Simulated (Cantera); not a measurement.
Mixture: C2H4 : O2 : N2 = 1 : 6.38 : 33.2 (molar parts), equivalence ratio 0.47, at 1.00 atm, adiabatic and at constant volume. Ignition delay is the time to a rise of 400 K.

Cantera simulation using GRI-Mech 3.0 (53 species, 325 reactions); the numbers are that mechanism's predictions, not measurements. GRI-Mech 3.0 was tuned for natural gas; its chemistry of ethylene as a main component is partial and can be far from experiment.

### Question
Predict: delay at 1050 K; delay at 1250 K; delay at 1450 K; delay at 1650 K; delay at 1850 K; apparent activation energy between 1650 and 1850 K.

### Answer
* **delay at 1050 K**: 26.7 ms
* **delay at 1250 K**: 0.216 ms
* **delay at 1450 K**: 61.7 µs
* **delay at 1650 K**: 29.4 µs
* **delay at 1850 K**: 16.9 µs
* **apparent activation energy between 1650 and 1850 K**: 70 kJ/mol
